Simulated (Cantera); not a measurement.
Mixture: C2H4 : O2 : N2 = 1 : 2.14 : 8.06 (molar parts), equivalence ratio 1.4, at 0.410 bar, adiabatic and at constant volume. Ignition delay is the time to a rise of 400 K.

Model: GRI-Mech 3.0 (53 species, 325 reactions), integrated in Cantera. GRI-Mech 3.0 was tuned for natural gas; its chemistry of ethylene as a main component is partial and can be far from experiment. Where the delays flatten at high temperature, the 400 K rule measures the pace of heat release, not the induction time.

Question: What does this change do: pressure from 0.410 bar to 10.0 bar?

Answer: 
| quantity | before | after |
|---|---|---|
| delay at 1300 K | 0.186 ms | 93.2 µs |
| delay at 1450 K | 78.6 µs | 7.84 µs |
| delay at 1600 K | 43.7 µs | 2.62 µs |
| delay at 1750 K | 27.8 µs | 1.41 µs |
| delay at 1900 K | 19.1 µs | 0.903 µs |
| apparent activation energy between 1750 and 1900 K | 69 kJ/mol | 82 kJ/mol |

Question: What does this change do: C2H4 1 to 0.57 parts?

Answer: 
```csv
quantity,before,after
delay at 1300 K,0.186 ms,0.206 ms
delay at 1450 K,78.6 µs,92.9 µs
delay at 1600 K,43.7 µs,52.4 µs
delay at 1750 K,27.8 µs,33.1 µs
delay at 1900 K,19.1 µs,22.4 µs
apparent activation energy between 1750 and 1900 K,69 kJ/mol,72 kJ/mol
```
